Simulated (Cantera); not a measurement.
Standard-state values (1 bar) from the NASA 1993 polynomials, evaluated with Cantera. Values are per mole of reaction as written; species without (g) are pure solids or liquids, kept so even where they would boil at 1 bar.

Q: Between 375 and 1175 K, where is each reaction favourable under standard conditions?
- 4 NO(g) + 10 H(g) + 2 Cr₂O₃ = 5 H₂O₂(g) + 4 CrN

A: 
- 4 NO(g) + 10 H(g) + 2 Cr₂O₃ = 5 H₂O₂(g) + 4 CrN: ΔG° is -1114 kJ at 375 K and -367 kJ at 1175 K; it stays negative (K > 1). ΔH° is -1510 kJ and ΔS° -973 J/K at 1175 K.
